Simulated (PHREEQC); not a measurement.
Part of a PHREEQC output (Pitzer model, pitzer.dat) (species under 1e-09 mol/kgw left out):

```
Initial solution 1.

-----------------------------Solution composition------------------------------

	Elements           Molality       Moles

	C(4)              2.400e+00   2.400e+00
	K                 4.800e+00   4.800e+00
	Si                1.400e-04   1.400e-04

----------------------------Description of solution----------------------------

                                       pH  =  11.696      Charge balance
                                       pe  =   4.000
    Specific Conductance (µS/cm,  66°C)  = 249616
                        Density (g/cm³)  =   1.21214
                               Volume (L)  =   1.09902
                        Activity of water  =   0.858
                 Ionic strength (mol/kgw)  =   7.175e+00
                       Mass of water (kg)  =   1.000e+00
                 Total alkalinity (eq/kg)  =   4.800e+00
                       Total CO2 (mol/kg)  =   2.400e+00
                       Temperature (°C)  =  66.00
                  Electrical balance (eq)  =  -1.293e-12
 Percent error, 100*(Cat-|An|)/(Cat+|An|)  =  -0.00
                               Iterations  =  24
                         Gamma iterations  =   5
                      Osmotic coefficient  =   1.17767
                         Density of water  =   0.98000
                                  Total H  = 1.110634e+02
                                  Total O  = 6.273197e+01

----------------------------Distribution of species----------------------------

                                                    MacInnes  MacInnes
                                MacInnes       Log       Log       Log    mole V
   Species          Molality    Activity  Molality  Activity     Gamma  cm³/mol

   OH-             2.520e-02   5.641e-02    -1.599    -1.249     0.350      7.41
   H2O             5.551e+01   8.579e-01     1.744    -0.067     0.000     18.38
C(4)          2.400e+00
   CO3-2           2.375e+00   5.673e-01     0.376    -0.246    -0.622      7.22
   HCO3-           2.546e-02   1.587e-02    -1.594    -1.800    -0.205     37.01
   CO2             4.439e-08   7.243e-08    -7.353    -7.140     0.213     36.53
K             4.800e+00
   K+              4.800e+00   2.827e+00     0.681     0.451    -0.230     12.57
Si            1.400e-04
   H2SiO4-2        1.251e-04   1.355e-06    -3.903    -5.868    -1.965     (0)
   H3SiO4-         1.485e-05   4.926e-06    -4.828    -5.307    -0.479     31.51
   H4SiO4          1.661e-08   2.211e-08    -7.780    -7.655     0.124     49.84

------------------------------Saturation indices-------------------------------

  Phase               SI** log IAP   log K(339 K,   1 atm)

  Chalcedony       -4.39     -7.52   -3.13  SiO2
  CO2(g)           -5.32     -7.14   -1.82  CO2
  H2O(g)           -0.66     -0.07    0.59  H2O
  Kalicinite       -1.55    -11.49   -9.94  KHCO3
  Quartz           -4.07     -7.52   -3.45  SiO2
  SiO2(a)          -5.16     -7.52   -2.36  SiO2

**For a gas, SI = log10(fugacity). Fugacity = pressure * phi / 1 atm.
  For ideal gases, phi = 1.
```

Question: What share of the C does its main species hold, and what mean charge does dissolved C carry?

Answer: CO3-2 holds 99 % of the C; over all its species the charge per C is -1.99.

Precipitation was switched off in this run. In brines, pH and single-ion activities rest on the MacInnes convention. At this temperature some constants are extrapolated from 25 °C, and those without enthalpy data are left unchanged. Rows of some solids may be left out of the saturation table. The pe isn't typed and stays at its default of 4, so the indices of metals, sulfur and redox gases mean little. Solids whose constants lack an enthalpy keep their 25 °C log K in the table.
